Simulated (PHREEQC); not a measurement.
Predominance of Mn at 25 °C: total Mn 4e-06 mol/kgw, F 0.0065, in an inert sodium salt; pH is set by adding NaOH or an inert acid, and the ionic strength runs from 0.020 to 0.16 mol/kgw over the map. No CO2 enters from the air. The second axis is pe, inside the stability field of water, with full redox equilibrium. Only these solids could form: Pyrochroite, Pyrolusite, Manganite, Hausmannite, Bixbyite.  Each point names the form that holds most of the Mn.

The numbers come from PHREEQC with the ion-association model, wateq4f.dat.

Task: Which form predominates at each of these points? (1) pH 13, pe 6.5 (Eh 0.38 V); (2) pH 13, pe -11.5 (Eh -0.68 V); (3) pH 12, pe -1 (Eh -0.06 V); (4) pH 3, pe -1 (Eh -0.06 V); (5) pH 8, pe 11 (Eh 0.65 V); (6) pH 4, pe 3.5 (Eh 0.21 V); (7) pH 12, pe -7 (Eh -0.41 V).

Result: (1) Pyrolusite (solid); (2) Pyrochroite (solid); (3) Hausmannite (solid); (4) Mn+2; (5) Pyrolusite (solid); (6) Mn+2; (7) Pyrochroite (solid).

Phases and species missing from the database can't appear, and slow reactions may keep a real system off this map.
